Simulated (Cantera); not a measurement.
A freely propagating, adiabatic, planar premixed flame of 9.14 % CO, 6.58 % H2, 5.94 % CH4, 16.5 % O2, 61.9 % N2, equivalence ratio 1.2, unburnt at 700 K and 0.450 bar; unity-Lewis-number transport, grid criteria slope 0.08 and curve 0.16, no radiation.

Computed with Cantera and GRI-Mech 3.0 (53 species, 325 reactions). Unity Lewis numbers drop preferential diffusion, which matters most where H2 and H carry the flame. Burning velocities carry a grid error of a few per cent, more on coarse grids.

Problem. Predict: laminar burning velocity; thermal thickness; peak x(H2O2); peak x(CH2O); peak x(O).

Solution. 
| Property | Value |
|---|---|
| laminar burning velocity | 248 cm/s |
| thermal thickness | 0.600 mm |
| peak x(H2O2) | 1.91e-6 |
| peak x(CH2O) | 0.000629 |
| peak x(O) | 0.0107 |
